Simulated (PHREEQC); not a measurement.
Consider water at 53 °C with 0.0017 mol NH4HF2, 0.0014 mol (NH4)2SiF6 and 0.011 mol HCl per kg of water. It is in equilibrium with CO2 at log p = -3.5 (atm). Otherwise closed; pH follows from the charge balance.

Computed with PHREEQC (ion-association model, phreeqc.dat).

Task: Give the saturation index SI = log(IAP/K) of Quartz (SiO2), SiO2(a) (SiO2), Chalcedony (SiO2), before anything precipitates. Which could form?

Result: Quartz +0.39; SiO2(a) -0.71; Chalcedony +0.04. Supersaturated: Quartz, Chalcedony. (pH 2.12.)

Constants without temperature data keep their 25 °C values here. SiF6-2 is the database's only silicon fluoride.
